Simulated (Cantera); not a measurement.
Cantera with NASA thermochemical tables; ideal gases at 1 bar, condensed phases pure. Values are per mole of reaction as written; species without (g) are pure solids or liquids, kept so even where they would boil at 1 bar. FeO, VO: taken at fixed stoichiometry.

a) 2 Fe + O2(g) = 2 FeO
b) 2 Ca + O2(g) = 2 CaO
c) 4 Li + O2(g) = 2 Li2O
d) 0.8 Nb + O2(g) = 0.4 Nb2O5
e) 1.333 Ti + O2(g) = 0.6667 Ti2O3
f) 2 V + O2(g) = 2 VO
g) 2 Sr + O2(g) = 2 SrO

Question: Order these by ΔG° at 1800 K, most negative first.

Answer: b (-884 kJ), g (-823 kJ), c (-719 kJ), e (-692 kJ), f (-566 kJ), d (-454 kJ), a (-318 kJ)
